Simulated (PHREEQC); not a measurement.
PHREEQC input (ion-association model, phreeqc.dat):

```
SOLUTION_MASTER_SPECIES
  Tma  Tma+  0  Tma  74.145  # tetramethylammonium, taken as a free cation
SOLUTION_SPECIES
  Tma+ = Tma+
    -log_k 0
    -gamma 4.0 0
SOLUTION 1
  temp 90
  units mmol/kgw
  pH 7 charge
  Na 8.4
  C(4) 10
  Cl 0.03
  Tma 0.03
END
```

Output (species under 1e-10 mol/kgw left out):

```
Initial solution 1.

-----------------------------Solution composition------------------------------

	Elements           Molality       Moles

	C(4)              1.000e-02   1.000e-02
	Cl                3.000e-05   3.000e-05
	Na                8.400e-03   8.400e-03
	Tma               3.000e-05   3.000e-05

----------------------------Description of solution----------------------------

                                       pH  =   7.040      Charge balance
                                       pe  =   4.000
    Specific Conductance (µS/cm,  90°C)  = 2080
                        Density (g/cm³)  =   0.96580
                               Volume (L)  =   1.03622
                        Activity of water  =   1.000
                 Ionic strength (mol/kgw)  =   8.402e-03
                       Mass of water (kg)  =   1.000e+00
                 Total alkalinity (eq/kg)  =   8.400e-03
                       Total CO2 (mol/kg)  =   1.000e-02
                       Temperature (°C)  =  90.00
                  Electrical balance (eq)  =  -1.647e-18
 Percent error, 100*(Cat-|An|)/(Cat+|An|)  =  -0.00
                               Iterations  =   8
                                  Total H  = 1.110208e+02
                                  Total O  = 5.553459e+01

----------------------------Distribution of species----------------------------

                                               Log       Log       Log    mole V
   Species          Molality    Activity  Molality  Activity     Gamma  cm³/mol

   OH-             4.828e-06   4.320e-06    -5.316    -5.365    -0.048     -5.09
   H+              1.003e-07   9.112e-08    -6.999    -7.040    -0.042      0.00
   H2O             5.551e+01   9.997e-01     1.744    -0.000     0.000     18.66
C(4)          1.000e-02
   HCO3-           8.326e-03   7.491e-03    -2.080    -2.125    -0.046     25.29
   CO2             1.627e-03   1.631e-03    -2.789    -2.788     0.001     38.10
   NaHCO3          2.333e-05   2.338e-05    -4.632    -4.631     0.001      1.80
   NaCO3-          1.387e-05   1.243e-05    -4.858    -4.906    -0.048     -1.66
   CO3-2           9.194e-06   6.024e-06    -5.036    -5.220    -0.184    -10.95
   (CO2)2          2.152e-07   2.156e-07    -6.667    -6.666     0.001     76.21
Cl            3.000e-05
   Cl-             3.000e-05   2.686e-05    -4.523    -4.571    -0.048     16.93
Na            8.400e-03
   Na+             8.363e-03   7.507e-03    -2.078    -2.125    -0.047      0.30
   NaHCO3          2.333e-05   2.338e-05    -4.632    -4.631     0.001      1.80
   NaCO3-          1.387e-05   1.243e-05    -4.858    -4.906    -0.048     -1.66
Tma           3.000e-05
   Tma+            3.000e-05   2.688e-05    -4.523    -4.571    -0.048     (0)

------------------------------Saturation indices-------------------------------

  Phase               SI** log IAP   log K(363 K,   1 atm)

  CO2(g)           -0.84     -2.79   -1.94  CO2
  H2(g)           -22.35    -25.46   -3.12  H2
  H2O(g)           -0.16     -0.00    0.16  H2O
  Halite           -8.31     -6.70    1.61  NaCl
  O2(g)           -21.12    -24.23   -3.11  O2

**For a gas, SI = log10(fugacity). Fugacity = pressure * phi / 1 atm.
  For ideal gases, phi = 1.
```

Precipitation was switched off in this run. Species that the database lacks are ignored. (CH3)4N+ isn't in the database: it is added as a free cation with an ion size of 4 Å. At this temperature some constants are extrapolated from 25 °C, and those without enthalpy data are left unchanged. Rows of some solids may be left out of the saturation table. The pe isn't typed and stays at its default of 4, so the indices of metals, sulfur and redox gases mean little. Solids whose constants lack an enthalpy keep their 25 °C log K in the table.
